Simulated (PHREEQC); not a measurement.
PHREEQC input (ion-association model, phreeqc.dat):

```
SOLUTION 1
  temp 58
  units mol/kgw
  pH 7 charge
  N(-3) 0.14
  P 0.0002
  K 0.0002
END
```

Output (species under 1e-08 mol/kgw left out):

```
Initial solution 1.

-----------------------------Solution composition------------------------------

	Elements           Molality       Moles

	K                 2.000e-04   2.000e-04
	N(-3)             1.400e-01   1.400e-01
	P                 2.000e-04   2.000e-04

----------------------------Description of solution----------------------------

                                       pH  =  10.245      Charge balance
                                       pe  =   4.000
    Specific Conductance (µS/cm,  58°C)  = 868
                        Density (g/cm³)  =   0.98326
                               Volume (L)  =   1.01951
                        Activity of water  =   0.998
                 Ionic strength (mol/kgw)  =   2.216e-03
                       Mass of water (kg)  =   1.000e+00
                 Total alkalinity (eq/kg)  =   1.400e-01
                       Temperature (°C)  =  58.00
                  Electrical balance (eq)  =   2.127e-13
 Percent error, 100*(Cat-|An|)/(Cat+|An|)  =   0.00
                               Iterations  =   9
                                  Total H  = 1.114360e+02
                                  Total O  = 5.550862e+01

----------------------------Distribution of species----------------------------

                                               Log       Log       Log    mole V
   Species          Molality    Activity  Molality  Activity     Gamma  cm³/mol

   OH-             1.605e-03   1.518e-03    -2.795    -2.819    -0.024     -3.89
   H2O             5.551e+01   9.976e-01     1.744    -0.001     0.000     18.31
K             2.000e-04
   K+              1.999e-04   1.891e-04    -3.699    -3.723    -0.024      9.72
   KHPO4-          6.135e-08   5.811e-08    -7.212    -7.236    -0.024     36.29
N(-3)         1.400e-01
   NH3             1.382e-01   1.383e-01    -0.860    -0.859     0.000     24.83
   NH4+            1.808e-03   1.709e-03    -2.743    -2.767    -0.025     18.27
P             2.000e-04
   HPO4-2          1.961e-04   1.576e-04    -3.708    -3.802    -0.095      4.92
   PO4-3           3.723e-06   2.261e-06    -5.429    -5.646    -0.217    -26.99
   H2PO4-          1.291e-07   1.223e-07    -6.889    -6.913    -0.024     32.27
   KHPO4-          6.135e-08   5.811e-08    -7.212    -7.236    -0.024     36.29

------------------------------Saturation indices-------------------------------

  Phase               SI** log IAP   log K(331 K,   1 atm)

  H2(g)           -28.63    -31.77   -3.14  H2
  H2O(g)           -0.75     -0.00    0.75  H2O
  NH3(g)           -2.05     -0.86    1.19  NH3
  O2(g)           -16.20    -19.26   -3.06  O2

**For a gas, SI = log10(fugacity). Fugacity = pressure * phi / 1 atm.
  For ideal gases, phi = 1.
```

This is a speciation only: nothing precipitates in the calculation. Complexes and solids missing from the database can't appear. Constants without temperature data keep their 25 °C values here. Rows of some solids may be left out of the saturation table. The pe isn't typed and stays at its default of 4, so the indices of metals, sulfur and redox gases mean little. Solids whose constants lack an enthalpy keep their 25 °C log K in the table.
